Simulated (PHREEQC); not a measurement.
Part of a PHREEQC output (ion-association model, phreeqc.dat) (species under 1e-09 mol/kgw left out):

```
Initial solution 1.

-----------------------------Solution composition------------------------------

	Elements           Molality       Moles

	C(4)              5.669e-04   5.669e-04  Equilibrium with CO2(g)
	Cl                1.192e-03   1.192e-03
	Na                7.200e-05   7.200e-05
	Pb                5.600e-04   5.600e-04

----------------------------Description of solution----------------------------

                                       pH  =   4.786      Charge balance
                                       pe  =   4.000
    Specific Conductance (µS/cm,   9°C)  = 112
                        Density (g/cm³)  =   0.99991
                               Volume (L)  =   1.00027
                        Activity of water  =   1.000
                 Ionic strength (mol/kgw)  =   1.731e-03
                       Mass of water (kg)  =   1.000e+00
                 Total alkalinity (eq/kg)  =  -2.378e-17
                       Total CO2 (mol/kg)  =   5.669e-04
                       Temperature (°C)  =   9.30
                  Electrical balance (eq)  =  -1.920e-16
 Percent error, 100*(Cat-|An|)/(Cat+|An|)  =  -0.00
                               Iterations  =   8
                                  Total H  = 1.110125e+02
                                  Total O  = 5.550737e+01

----------------------------Distribution of species----------------------------

                                               Log       Log       Log    mole V
   Species          Molality    Activity  Molality  Activity     Gamma  cm³/mol

   H+              1.709e-05   1.638e-05    -4.767    -4.786    -0.018      0.00
   H2O             5.551e+01   1.000e+00     1.744    -0.000     0.000     18.02
C(4)          5.669e-04
   CO2             5.505e-04   5.508e-04    -3.259    -3.259     0.000     33.62
   HCO3-           1.190e-05   1.139e-05    -4.924    -4.944    -0.019     23.06
   PbHCO3+         4.272e-06   4.084e-06    -5.369    -5.389    -0.020     (0)
   PbCO3           1.737e-07   1.737e-07    -6.760    -6.760     0.000     (0)
   (CO2)2          3.155e-09   3.156e-09    -8.501    -8.501     0.000     67.24
Cl            1.192e-03
   Cl-             1.178e-03   1.126e-03    -2.929    -2.949    -0.020     17.33
   PbCl+           1.404e-05   1.342e-05    -4.853    -4.872    -0.020      7.20
   PbCl2           3.261e-08   3.262e-08    -7.487    -7.486     0.000     33.34
Na            7.200e-05
   Na+             7.200e-05   6.884e-05    -4.143    -4.162    -0.019     -2.53
Pb            5.600e-04
   Pb+2            5.409e-04   4.515e-04    -3.267    -3.345    -0.078    -15.40
   PbCl+           1.404e-05   1.342e-05    -4.853    -4.872    -0.020      7.20
   PbHCO3+         4.272e-06   4.084e-06    -5.369    -5.389    -0.020     (0)
   PbOH+           5.622e-07   5.374e-07    -6.250    -6.270    -0.020     (0)
   PbCO3           1.737e-07   1.737e-07    -6.760    -6.760     0.000     (0)
   PbCl2           3.261e-08   3.262e-08    -7.487    -7.486     0.000     33.34
   Pb2OH+3         8.156e-09   5.433e-09    -8.089    -8.265    -0.176     (0)

------------------------------Saturation indices-------------------------------

  Phase               SI** log IAP   log K(282 K,   1 atm)

  Cerussite        -0.67    -14.00  -13.33  PbCO3
  CO2(g)           -2.00     -3.26   -1.26  CO2	 Pressure   0.0 atm, phi 1.000
  H2(g)           -17.60    -20.65   -3.05  H2
  H2O(g)           -1.93     -0.00    1.93  H2O
  Halite           -8.67     -7.11    1.56  NaCl
  O2(g)           -53.67    -56.43   -2.76  O2
  Pb(OH)2          -2.49      6.23    8.72  Pb(OH)2

**For a gas, SI = log10(fugacity). Fugacity = pressure * phi / 1 atm.
  For ideal gases, phi = 1.
```

Problem. What share of the Cl does its main species hold, and what mean charge does dissolved Cl carry?

Solution. Cl- holds 99 % of the Cl; over all its species the charge per Cl is -0.98.

No solid was allowed to form. Constants without temperature data keep their 25 °C values here. Rows of some solids may be left out of the saturation table. The pe isn't typed and stays at its default of 4, so the indices of metals, sulfur and redox gases mean little. Solids whose constants lack an enthalpy keep their 25 °C log K in the table.
